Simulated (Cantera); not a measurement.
An adiabatic, constant-volume homogeneous reactor starts with C₃H₈ : O₂ : N₂ = 1 : 4.17 : 15.7 (molar parts), equivalence ratio 1.2, at 1050 K and 31000 Pa.

Model: GRI-Mech 3.0 (53 species, 325 reactions), integrated in Cantera. GRI-Mech 3.0 was tuned for natural gas; its chemistry of propane as a main component is partial and can be far from experiment.

x: mole fraction; the columns are a selection and need not sum to one.

```tsv
t (s)	T (K)	P (bar)	x C₃H₈	x O₂	x CH₂CO	x H₂O₂	x O	x HO₂
2.00e-6	1050	0.310	0.0479	0.200	<1e-12	<1e-12	<1e-12	3.37e-10
9.15e-6	1050	0.310	0.0479	0.200	<1e-12	3.63e-12	7.72e-12	4.99e-9
4.18e-5	1050	0.310	0.0479	0.200	<1e-12	1.87e-10	1.88e-11	4.90e-8
0.000191	1050	0.310	0.0479	0.200	<1e-12	5.43e-9	2.52e-11	2.72e-7
0.000875	1050	0.310	0.0479	0.200	5.36e-12	1.13e-7	7.44e-11	1.15e-6
0.00400	1050	0.310	0.0479	0.200	[?]	1.21e-6	3.76e-10	1.84e-6
0.0183	1050	0.310	0.0477	0.200	[?]	2.72e-6	4.44e-10	1.54e-6
0.0837	1050	0.310	0.0467	0.199	[?]	4.59e-6	7.23e-10	2.25e-6
0.383	2763	0.916	<1e-12	0.00908	<1e-12	1.39e-7	0.00470	2.80e-6
1.75	2763	0.916	<1e-12	0.00908	<1e-12	1.39e-7	0.00470	2.80e-6
8.00	2763	0.916	<1e-12	0.00908	<1e-12	1.39e-7	0.00470	2.80e-6
```

Question: Fill in the missing entries.

Answer: 
- 0.00400, x CH₂CO: 1.52e-9
- 0.0183, x CH₂CO: 1.00e-7
- 0.0837, x CH₂CO: 3.05e-6
